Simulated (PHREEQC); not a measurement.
Solution (75 °C): 0.13 mol/kgw KH2PO4 and 0.0073 mol/kgw HF. It is in equilibrium with CO2 at log p = -2 (atm). Otherwise closed; pH follows from the charge balance.

Model: ion-association model, phreeqc.dat, run in PHREEQC.

Precipitation was switched off in this run.

Problem. Order these F species by the share of F that they hold, largest first: HF2-, F-, HF.

Solution. F- (63 %), HF (35 %), HF2- (1.4 %)

The pH is 3.69 and the ionic strength 0.130 mol/kgw. At this temperature some constants are extrapolated from 25 °C, and those without enthalpy data are left unchanged.
